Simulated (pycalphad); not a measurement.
All values are pycalphad results on the COST 507 light-alloy database (1999) (1 atm), not direct measurements. The data set is of 1999 and partly superseded. The system is extrapolated from its subsystems; higher-order compounds may be missing. Kinetics are ignored, which matters at the lower temperatures.

# Al-0.05147Si-24.97Zr (wt.%): equilibrium cooling sequence

```json
[
 {"T (K)": "1734.7", "phases above": "liquid", "phases below": "AL3ZR + liquid"},
 {"T (K)": "933.3", "phases above": "AL3ZR + liquid", "phases below": "AL3ZR + fcc + liquid"},
 {"T (K)": "928.1", "phases above": "AL3ZR + fcc + liquid", "phases below": "AL3ZR + fcc"},
 {"T (K)": "862.7", "phases above": "AL3ZR + fcc", "phases below": "AL3ZR + fcc + SIZR"}
]
```

Changes were sought between steps of 75 K, so a narrower field can be missed.

Database names, with the compositions (at.%) that they take in these runs: AL3ZR: Al 75 Zr 25; SIZR: Si 50 Zr 50.
